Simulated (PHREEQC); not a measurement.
## Alkaline etch or developer: speciation

A solution holds 47 mmol/kgw TMAH, 0.00074 mmol/kgw H4SiO4 and 0.035 mmol/kgw (CH3)4NCl, at 25 °C. Closed to the air; pH follows from the charge balance.

All values are PHREEQC results (ion-association model, phreeqc.dat), not measurements.

Q: Give the saturation index SI = log(IAP/K) of Quartz (SiO2), Chalcedony (SiO2), before anything precipitates. Which could form?

A: Quartz -5.14; Chalcedony -5.57. All of them are undersaturated. (pH 12.58.)

(CH3)4N+ isn't in the database: it is added as a free cation with an ion size of 4 Å.
